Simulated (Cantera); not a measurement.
A perfectly stirred reactor is fed with C₂H₄ : O₂ : N₂ : H₂ = 1 : 6.67 : 25.1 : 0.21 (molar parts), equivalence ratio 0.47, at 518 Torr; it is adiabatic with a 500 K inlet, and is followed from long to short residence time, starting on the burning branch (τ in s: 0.042, 0.018, 0.008, 0.0035, 0.0015, 0.00068, 0.0003, 0.00013, 5.7e-05, 2.5e-05, 1.1e-05).

Model: GRI-Mech 3.0 (53 species, 325 reactions), integrated in Cantera. GRI-Mech 3.0 was tuned for natural gas; its chemistry of ethylene as a main component is partial and can be far from experiment.

x: mole fraction; the columns are a selection and need not sum to one.

```tsv
τ (s)	T (K)	x C₂H₄	x O₂	x HCO	x H₂O₂	x HO₂	x H₂
0.042	1672	9.77e-6	0.108	4.49e-8	1.10e-7	3.55e-6	0.000162
0.018	1661	1.53e-5	0.108	1.11e-7	1.56e-7	5.71e-6	0.000273
0.0080	1645	2.39e-5	0.109	2.64e-7	2.19e-7	8.80e-6	0.000440
0.0035	1620	3.86e-5	0.109	6.30e-7	3.11e-7	1.33e-5	0.000693
0.0015	1581	…	0.110	…	…	…	…
0.00068	1528	0.000127	0.112	3.38e-6	6.91e-7	2.98e-5	0.00153
0.00030	1450	0.000312	0.117	7.73e-6	1.19e-6	5.07e-5	0.00233
0.00013	500	0.0303	0.202	<1e-12	<1e-12	<1e-12	0.00637
5.7e-5	500	0.0303	0.202	<1e-12	<1e-12	<1e-12	0.00637
2.5e-5	500	0.0303	0.202	<1e-12	<1e-12	<1e-12	0.00637
1.1e-5	500	0.0303	0.202	<1e-12	<1e-12	<1e-12	0.00637
```

Task: Fill in the missing entries.

Result: 
- 0.0015, x C₂H₄: 6.74e-5
- 0.0015, x HCO: 1.51e-6
- 0.0015, x H₂O₂: 4.58e-7
- 0.0015, x HO₂: 2.00e-5
- 0.0015, x H₂: 0.00106
